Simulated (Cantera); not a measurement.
## Reactions in the system H-N-O-Zr

Cantera with NASA thermochemical tables; ideal gases at 1 bar, condensed phases pure. Values are per mole of reaction as written; species without (g) are pure solids or liquids, kept so even where they would boil at 1 bar. ZrN: taken at fixed stoichiometry.

3 ZrO2(g) + 2 NH3(g) → 3 H2O2(g) + Zr + 2 ZrN

```
T (K)  ΔH° (kJ)  ΔS° (J/K)  ΔG° (kJ)  log10 K  condensed phases
-----  --------  ---------  --------  -------  ----------------
300      -188.9     -386.3     -73.0    12.72     Zr(α), ZrN(s)
2098     -105.6     -306.7     537.9   -13.39     Zr(β), ZrN(s)
2198      -77.9     -293.8     567.7   -13.49     Zr(l), ZrN(s)
2298      -70.9     -290.6     597.0   -13.57     Zr(l), ZrN(s)
2398      -63.7     -287.6     625.9   -13.63     Zr(l), ZrN(s)
2498      -56.4     -284.6     654.5   -13.69     Zr(l), ZrN(s)
2598      -48.9     -281.6     682.8   -13.73     Zr(l), ZrN(s)
2698      -41.2     -278.7     710.8   -13.76     Zr(l), ZrN(s)
2798      -33.5     -275.9     738.5   -13.79     Zr(l), ZrN(s)
2898      -25.5     -273.1     766.0   -13.81     Zr(l), ZrN(s)
```
